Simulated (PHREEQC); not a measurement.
PHREEQC input (ion-association model, wateq4f.dat):

```
SOLUTION 1
  temp 20
  units mmol/kgw
  pH 7 charge
  S(6) 2
  Zn 1.9
  As(5) 1.3
  F 11
  Na 11.2
END
```

Output:

```
Initial solution 1.

-----------------------------Solution composition------------------------------

	Elements           Molality       Moles

	As(5)             1.300e-03   1.300e-03
	F                 1.100e-02   1.100e-02
	Na                1.120e-02   1.120e-02
	S(6)              2.000e-03   2.000e-03
	Zn                1.900e-03   1.900e-03

----------------------------Description of solution----------------------------

                                       pH  =   4.013      Charge balance
                                       pe  =   4.000
                        Activity of water  =   1.000
                 Ionic strength (mol/kgw)  =   1.771e-02
                       Mass of water (kg)  =   1.000e+00
                 Total alkalinity (eq/kg)  =  -1.300e-03
                       Temperature (°C)  =  20.00
                  Electrical balance (eq)  =   2.065e-17
 Percent error, 100*(Cat-|An|)/(Cat+|An|)  =   0.00
                               Iterations  =   7
                                  Total H  = 1.110163e+02
                                  Total O  = 5.551942e+01

----------------------------Distribution of species----------------------------

                                               Log       Log       Log    mole V
   Species          Molality    Activity  Molality  Activity     Gamma  cm³/mol

   H+              1.084e-04   9.694e-05    -3.965    -4.013    -0.048      0.00
   OH-             8.007e-11   7.000e-11   -10.097   -10.155    -0.058     (0)
   H2O             5.551e+01   9.995e-01     1.744    -0.000     0.000     18.05
As(5)         1.300e-03
   H2AsO4-         1.278e-03   1.122e-03    -2.893    -2.950    -0.057     (0)
   H3AsO4          2.058e-05   2.067e-05    -4.687    -4.685     0.002     (0)
   HAsO4-2         1.320e-06   7.829e-07    -5.879    -6.106    -0.227     (0)
   AsO4-3          5.167e-14   1.595e-14   -13.287   -13.797    -0.510     (0)
F             1.100e-02
   F-              9.630e-03   8.418e-03    -2.016    -2.075    -0.058     (0)
   HF              1.115e-03   1.120e-03    -2.953    -2.951     0.002     (0)
   ZnF+            1.210e-04   1.062e-04    -3.917    -3.974    -0.057     (0)
   NaF             4.707e-05   4.726e-05    -4.327    -4.326     0.002     (0)
   HF2-            3.967e-05   3.468e-05    -4.402    -4.460    -0.058     (0)
   H2F2            3.888e-06   3.904e-06    -5.410    -5.409     0.002     (0)
H(0)          1.394e-19
   H2              6.970e-20   6.999e-20   -19.157   -19.155     0.002     (0)
Na            1.120e-02
   Na+             1.110e-02   9.756e-03    -1.955    -2.011    -0.056     (0)
   NaSO4-          5.506e-05   4.857e-05    -4.259    -4.314    -0.054     (0)
   NaF             4.707e-05   4.726e-05    -4.327    -4.326     0.002     (0)
O(0)          0.000e+00
   O2              0.000e+00   0.000e+00   -55.713   -55.712     0.002     (0)
S(6)          2.000e-03
   SO4-2           1.709e-03   1.026e-03    -2.767    -2.989    -0.222     (0)
   ZnSO4           2.193e-04   2.202e-04    -3.659    -3.657     0.002     (0)
   NaSO4-          5.506e-05   4.857e-05    -4.259    -4.314    -0.054     (0)
   HSO4-           9.891e-06   8.689e-06    -5.005    -5.061    -0.056     (0)
   Zn(SO4)2-2      3.219e-06   1.909e-06    -5.492    -5.719    -0.227     (0)
Zn            1.900e-03
   Zn+2            1.556e-03   9.522e-04    -2.808    -3.021    -0.213     (0)
   ZnSO4           2.193e-04   2.202e-04    -3.659    -3.657     0.002     (0)
   ZnF+            1.210e-04   1.062e-04    -3.917    -3.974    -0.057     (0)
   Zn(SO4)2-2      3.219e-06   1.909e-06    -5.492    -5.719    -0.227     (0)
   ZnOH+           8.341e-09   7.320e-09    -8.079    -8.136    -0.057     (0)
   Zn(OH)2         1.269e-12   1.274e-12   -11.896   -11.895     0.002     (0)
   Zn(OH)3-        4.735e-20   4.155e-20   -19.325   -19.381    -0.057     (0)
   Zn(OH)4-2       1.145e-28   6.790e-29   -27.941   -28.168    -0.227     (0)

------------------------------Saturation indices-------------------------------

  Phase               SI** log IAP   log K(293 K,   1 atm)

  As2O5(cr)       -17.69     -9.37    8.32  As2O5
  Bianchite        -4.25     -6.01   -1.76  ZnSO4:6H2O
  Goslarite        -4.01     -6.01   -2.00  ZnSO4:7H2O
  H2(g)           -16.03    -19.15   -3.13  H2
  H2O(g)           -1.64     -0.00    1.64  H2O
  Mirabilite       -5.66     -7.01   -1.35  Na2SO4:10H2O
  O2(g)           -52.86    -55.71   -2.85  O2
  Thenardite       -6.84     -7.01   -0.17  Na2SO4
  Zincite(c)       -6.41      5.01   11.41  ZnO
  Zincosite        -9.26     -6.01    3.25  ZnSO4
  Zn(OH)2-a        -7.44      5.01   12.45  Zn(OH)2
  Zn(OH)2-b        -6.74      5.01   11.75  Zn(OH)2
  Zn(OH)2-c        -7.19      5.01   12.20  Zn(OH)2
  Zn(OH)2-e        -6.49      5.01   11.50  Zn(OH)2
  Zn(OH)2-g        -6.70      5.01   11.71  Zn(OH)2
  Zn2(OH)2SO4      -8.50     -1.00    7.50  Zn2(OH)2SO4
  Zn3O(SO4)2      -26.81     -7.01   19.80  ZnO:2ZnSO4
  Zn4(OH)6SO4     -19.39      9.01   28.40  Zn4(OH)6SO4
  ZnF2             -5.81     -7.17   -1.36  ZnF2
  ZnMetal         -37.24    -11.02   26.22  Zn
  ZnO(a)           -6.30      5.01   11.31  ZnO
  ZnSO4:H2O        -5.57     -6.01   -0.44  ZnSO4:H2O

**For a gas, SI = log10(fugacity). Fugacity = pressure * phi / 1 atm.
  For ideal gases, phi = 1.
```

No solid was allowed to form. Complexes and solids missing from the database can't appear. The database has no arsenate complexes of Zn. Rows of some solids may be left out of the saturation table. The pe isn't typed and stays at its default of 4, so the indices of metals, sulfur and redox gases mean little.
